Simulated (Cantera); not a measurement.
Cantera with NASA thermochemical tables; ideal gases at 1 bar, condensed phases pure. Values are per mole of reaction as written; species without (g) are pure solids or liquids, kept so even where they would boil at 1 bar.

2 NH3(g) + H2(g) + 2 Cl(g) ⇌ 2 NH4Cl, with ΔH° = -779.8 kJ and ΔS° = -656.5 J/K at 300 K.

### Question
How far is the shortcut ΔG° ≈ ΔH°(300 K) − T·ΔS°(300 K) from the full temperature-dependent value at 448, 548, 648, 748 K?

### Answer
```json
[
 {"T (K)": "448", "shortcut (kJ)": "-485.7", "full (kJ)": "-487.0", "difference (kJ)": "1.3", "difference in log10 K": "-0.15"},
 {"T (K)": "548", "shortcut (kJ)": "-420.0", "full (kJ)": "-425.1", "difference (kJ)": "5.1", "difference in log10 K": "-0.48"},
 {"T (K)": "648", "shortcut (kJ)": "-354.4", "full (kJ)": "-363.9", "difference (kJ)": "9.5", "difference in log10 K": "-0.77"},
 {"T (K)": "748", "shortcut (kJ)": "-288.7", "full (kJ)": "-303.4", "difference (kJ)": "14.7", "difference in log10 K": "-1.03"}
]
```
The shortcut ignores the heat-capacity change of the reaction.
